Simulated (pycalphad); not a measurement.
An equivalent pycalphad script:

```python
from pycalphad import Database, equilibrium, calculate, variables as v
import numpy as np
db = Database('COST507.tdb')
comps = ['SI', 'TI', 'VA']
phases = ['BCC_A2', 'DIAMOND_A4', 'HCP_A3', 'LIQUID', 'SI2TI', 'SI3TI5', 'SI4TI5', 'SITI', 'SITI3']
eq = equilibrium(db, comps, phases, {v.X('TI'): 0.2795, v.T: np.arange(2600, 499, -100), v.P: 101325, v.N: 1}, output=['HM', 'SM'])
```

All values are pycalphad results on the COST 507 light-alloy database (1999) (1 atm), not direct measurements. The data set is of 1999 and partly superseded. Amounts are mole fractions of atoms. Diffusion is slow at the low end, where real alloys seldom reach equilibrium.

Results at three of the temperatures:

```
T = 2400.00 K, P = 101325 Pa, N = 1 mol of atoms
G = -193955 J/mol, H = 55594 J/mol, S = 103.98 J/(mol K)  (SER reference)
chemical potentials (J/mol): Si -148800, Ti -310357
phase             fraction      x(Si)      x(Ti)
LIQUID              1.0000     0.7205     0.2795
```

```
T = 2200.00 K, P = 101325 Pa, N = 1 mol of atoms
G = -173439 J/mol, H = 49087 J/mol, S = 101.15 J/(mol K)  (SER reference)
chemical potentials (J/mol): Si -128388, Ti -289570
phase             fraction      x(Si)      x(Ti)
LIQUID              1.0000     0.7205     0.2795
```

```
T = 1900.00 K, P = 101325 Pa, N = 1 mol of atoms
G = -143792 J/mol, H = 39328 J/mol, S = 96.38 J/(mol K)  (SER reference)
chemical potentials (J/mol): Si -98714, Ti -259996
phase             fraction      x(Si)      x(Ti)
LIQUID              1.0000     0.7205     0.2795
```

Changes of the phase set, refined by bisection:

| T (°C) | phases above | phases below |
|---|---|---|
| 1457.3 | liquid | liquid + SI2TI |
| 1331.1 | liquid + SI2TI | diamond (Si) + SI2TI |

Database names, with the compositions (at.%) that they take in these runs: SI2TI: Si 67 Ti 33.
